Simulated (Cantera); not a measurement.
Input (Python, Cantera) and output of one run.

```python
import numpy as np
import cantera as ct

gas_names = """
    AL ALCL ALCL2 ALCL3 ALO ALOCL ALO2 AL2 AL2CL6 AL2O AL2O2 CL CLO CL2 Mg MgCL MgCL2 MgO Mg2 O O2 O3
""".split()
cond_names = """
    AL(cr) AL(L) ALCL3(s) ALCL3(L) AL2O3(a) AL2O3(L) Mg(cr) Mg(L) MgAL2O4(s) MgAL2O4(L) MgCL2(s)
    MgCL2(L) MgO(s) MgO(L)
""".split()


def load(file, names, dense=False):
    # The tables refer to 1 bar. Condensed volumes are neglected.
    table = {s.name: s for s in ct.Species.list_from_file(file)}
    out = []
    for n in names:
        d = dict(table[n].input_data)
        d["thermo"] = dict(d["thermo"], **{"reference-pressure": 1e5})
        if dense:
            d["equation-of-state"] = {"model": "constant-volume", "density": "1e6 g/cm^3"}
        out.append(ct.Species.from_dict(d))
    return out


gas = ct.Solution(thermo="ideal-gas", species=load("nasa_gas.yaml", gas_names))
cond = {s.name: ct.Solution(thermo="fixed-stoichiometry", species=[s], name=s.name)
        for s in load("nasa_condensed.yaml", cond_names, dense=True)}
atoms = {
    'Al2O3': {'AL': 2, 'O': 3},
    'MgCl2': {'Mg': 1, 'CL': 2},
    'O2': {'O': 2},
}
top_T = {}  # K; cautious upper limits of use, not melting points


def equilibrate(T, P, feed):
    n = {}
    for name, mol in feed.items():
        for a, k in atoms[name].items():
            n[a] = n.get(a, 0.0) + k * mol
    gas.TPX = T, P, n
    mass = sum(n.values()) * gas.mean_molecular_weight
    gas.equilibrate("TP")
    valid = [c for c in cond.values() if c.min_temp <= T <= top_T.get(c.name, c.max_temp)]
    mix = ct.Mixture([(gas, mass / gas.mean_molecular_weight)] + [(c, 0.0) for c in valid])
    mix.T, mix.P = T, P
    mix.equilibrate("TP", solver="vcs", rtol=1e-11, max_steps=5000)
    return mix


results = []
feed = {'Al2O3': 1, 'MgCl2': 2.4, 'O2': 0.46}  # mol
T = 1023  # K
for P in [10, 68, 460, 3200, 22000, 150000, 1000000]:
    mix = equilibrate(T, P, feed)
    results.append((T, P, feed, dict(zip(mix.species_names, mix.species_moles))))

top = {s: max(r[3][s] / sum(r[3][g] for g in gas_names) for r in results) for s in gas_names}
cols = sorted((s for s in top if top[s] > 1e-06), key=lambda s: -top[s])[:8]
seen = [c for c in cond_names if any(r[3].get(c, 0) > 1e-12 for r in results)]
print("log10 of partial pressures in bar; condensed amounts in mol")
print(f"{'P/Pa':>10s}" + "".join(f"{s[:9]:>10s}" for s in cols + seen))
for T, P, feed, n in results:
    ng = sum(n[g] for g in gas_names)
    print(f"{P:10.4g}" + "".join(f"{np.log10(max(n[s] / ng * P / 1e5, 1e-99)):10.3f}" for s in cols)
          + "".join(f"{n.get(c, 0):10.4g}" for c in seen))
```

It prints:

```
log10 of partial pressures in bar; condensed amounts in mol
      P/Pa       CL2     MgCL2        CL     ALCL3        O2  AL2O3(a) MgAL2O4(s  MgCL2(L)
        10    -4.439    -4.231    -5.484    -5.782   -11.208         0      0.98         0
        68    -3.474    -3.495    -5.002    -4.830   -10.598         0      0.98    0.5557
       460    -2.381    -3.495    -4.455    -4.086    -9.154   0.04393    0.9471     1.383
      3200    -1.502    -3.495    -4.015    -4.086    -7.396   0.07522    0.9236     1.467
   2.2e+04    -0.659    -3.495    -3.594    -4.086    -5.711   0.07933    0.9205     1.478
   1.5e+05     0.176    -3.495    -3.177    -4.086    -4.041   0.08001      0.92      1.48
     1e+06     1.000    -3.495    -2.765    -4.086    -2.393   0.08073    0.9193     1.481
```

Equilibrium computed with Cantera from the NASA thermochemical tables; the gas is ideal and each condensed phase is pure. Mutual solubility and eutectic melting of coexisting phases are not modelled. Condensed phases not in the tables: alloys, solid solutions and most ternary compounds.
